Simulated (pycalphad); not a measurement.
Computed with pycalphad from the COST 507 light-alloy database (1999), at 1 atm. These are 1990s assessments: newer ones move some temperatures and phases. The system is extrapolated from its subsystems; higher-order compounds may be missing. Phase fractions are per mole of atoms. Diffusion is slow at the low end, where real alloys seldom reach equilibrium.

Task: Give the equilibrium state of Ti-1.082Mn-0.6237Si-0.0702Fe (wt.%) at 1875 K.

Result: bcc, fraction 0.666, with 0.74 Mn, 0.20 Si, 0.04 Fe wt.%; liquid, fraction 0.334, with 1.8 Mn, 1.5 Si, 0.14 Fe wt.%.

Task: Give the equilibrium state of Ti-1.082Mn-0.6237Si-0.0702Fe (wt.%) at 750 K.

Result: 
```
T = 750.00 K, P = 101325 Pa, N = 1 mol of atoms
G = -31723 J/mol, H = 10565 J/mol, S = 56.38 J/(mol K)  (SER reference)
chemical potentials (J/mol): Ti -29559, Mn -45524, Si -216930, Fe -77153
phase             fraction      x(Ti)      x(Mn)      x(Si)      x(Fe)
HCP_A3              0.9571     0.9941     0.0023     0.0036   6.52e-05
SITI3               0.0288     0.7500       none     0.2500       none
ALPHA_TIMN          0.0086     0.5000     0.5000       none       none
LAVES_C14           0.0056     0.3725     0.5308       none     0.0967
```

Database names, with the compositions (at.%) that they take in these runs: SITI3: Ti 75 Si 25; ALPHA_TIMN: Ti 50 Mn 50; LAVES_C14: Mn 53-61 Ti 34-37 Fe 5-10. HCP_A3 is hcp. An entry "none" or "no" means that the model of the phase leaves that element out.
